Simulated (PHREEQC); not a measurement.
# Brine: an equilibrium model

Dissolve 4.4 mol LiCl, 0.54 mol Na2SO4 and 3.4e-05 mol H4SiO4 per kg of water at 20 °C and 500 atm. Closed to the air; pH follows from the charge balance.

Model: Pitzer model, pitzer.dat, run in PHREEQC.

**Question.** Give the saturation index SI = log(IAP/K) of Halite (NaCl), Thenardite (Na2SO4), Mirabilite (Na2SO4:10H2O), SiO2(a) (SiO2), before anything precipitates. Which could form?

**Answer.** Halite -0.76; Thenardite -1.49; Mirabilite -1.41; SiO2(a) -1.20. All of them are undersaturated. (pH 6.51.)

In brines, pH and single-ion activities rest on the MacInnes convention. Under pressure, the constants of complexes without a molar volume in the database are unreliable.

A positive SI says that a solid can form, not how fast.
